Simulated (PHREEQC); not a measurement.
KI is added in steps, without added water, to 1 kg of water holding 0.0093 mol/kgw MnSO4 and 0.0006 mol/kgw LiF, at 95 °C. The system is closed to oxygen. The system is closed to CO2. Only these solids could form: Pyrochroite.

Base run: PHREEQC, ion-association model, wateq4f.dat. Each further column changes one thing. The table gives KSO4- (mol/kgw).

| KI added (mol) | base | 0.00026 mol/kgw MgSO4 added | diluted 5-fold with water | no solid may form |
|---|---|---|---|---|
| 0 | 0 | 0 | 0 | 0 |
| 0.002188 | 0.000104 | 0.000106 | 3.66e-5 | 0.000104 |
| 0.004812 | 0.000223 | 0.000226 | 7.58e-5 | 0.000223 |
| 0.007 | 0.000317 | 0.000321 | 0.000106 | 0.000317 |
| 0.009187 | 0.000407 | 0.000413 | 0.000133 | 0.000407 |
| 0.01181 | 0.000511 | 0.000518 | 0.000164 | 0.000511 |
| 0.014 | 0.000594 | 0.000602 | 0.000187 | 0.000594 |

Away from 25 °C the constants follow the database's enthalpies or fits; those with neither stay at their 25 °C values. Solids allowed in the column '0.00026 mol/kgw MgSO4 added': Brucite, Pyrochroite, Epsomite.
